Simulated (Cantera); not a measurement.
Input (Python, Cantera) and output of one run.

```python
import numpy as np
import cantera as ct

gas_names = """
    CL2 Si SiCL2 Si2C SiC2
""".split()
cond_names = """
    SiC(b) Si(cr) Si(L) C(gr)
""".split()


# ... load() reads the species with a 1 bar reference pressure and builds the phases ...
species = {s.name: s for s in load("nasa_gas.yaml", gas_names) + load("nasa_condensed.yaml", cond_names)}
# Each term lists the table entries of one substance; the one whose range holds T is used.
reactions = {
    'Cl2(g) + Si(g) = SiCl2(g)':
        [(-1, ['CL2']), (-1, ['Si']), (1, ['SiCL2'])],
    'SiC = Si + C':
        [(-1, ['SiC(b)']), (1, ['Si(cr)', 'Si(L)']), (1, ['C(gr)'])],
    'Si2C(g) + 3 C = 2 SiC2(g)':
        [(-1, ['Si2C']), (-3, ['C(gr)']), (2, ['SiC2'])],
}


def pick(names, T):
    return next(species[n] for n in names if species[n].thermo.min_temp <= T <= species[n].thermo.max_temp)


results = []
for label, terms in reactions.items():
    print(label)
    print("     T/K   dH/kJ  dS/(J/K)   dG/kJ   log10 K")
    for T in [300, 1598, 1623, 1648, 1673, 1698]:
        used = [(nu, pick(names, T)) for nu, names in terms]
        dH = sum(nu * s.thermo.h(T) for nu, s in used) / 1e6
        dS = sum(nu * s.thermo.s(T) for nu, s in used) / 1e3
        dG = dH - T * dS / 1e3
        logK = -dG * 1e6 / (ct.gas_constant * T * np.log(10))
        results.append((label, T, dH, dS, dG, logK, [s.name for _, s in used]))
        print(f"{T:8g} {dH:8.1f} {dS:8.1f} {dG:8.1f} {logK:8.2f}")
```

Output:

```
Cl2(g) + Si(g) = SiCl2(g)
     T/K   dH/kJ  dS/(J/K)   dG/kJ   log10 K
     300   -618.6   -109.8   -585.7   101.98
    1598   -620.5   -112.8   -440.2    14.39
    1623   -620.6   -112.9   -437.4    14.08
    1648   -620.6   -112.9   -434.6    13.77
    1673   -620.6   -112.9   -431.7    13.48
    1698   -620.7   -112.9   -428.9    13.19
SiC = Si + C
     T/K   dH/kJ  dS/(J/K)   dG/kJ   log10 K
     300     73.2      7.9     70.8   -12.33
    1598     73.1      7.8     60.6    -1.98
    1623     73.1      7.8     60.4    -1.94
    1648     73.1      7.8     60.2    -1.91
    1673     73.2      7.9     60.0    -1.87
    1698    123.4     37.6     59.6    -1.83
Si2C(g) + 3 C = 2 SiC2(g)
     T/K   dH/kJ  dS/(J/K)   dG/kJ   log10 K
     300    694.6    214.1    630.4  -109.75
    1598    689.5    214.4    346.9   -11.34
    1623    689.1    214.2    341.6   -10.99
    1648    688.8    214.0    336.2   -10.66
    1673    688.5    213.8    330.9   -10.33
    1698    688.2    213.6    325.5   -10.01
```

Cantera with NASA thermochemical tables; ideal gases at 1 bar, condensed phases pure. Condensed species are held in their standard states even where they would react or evaporate.
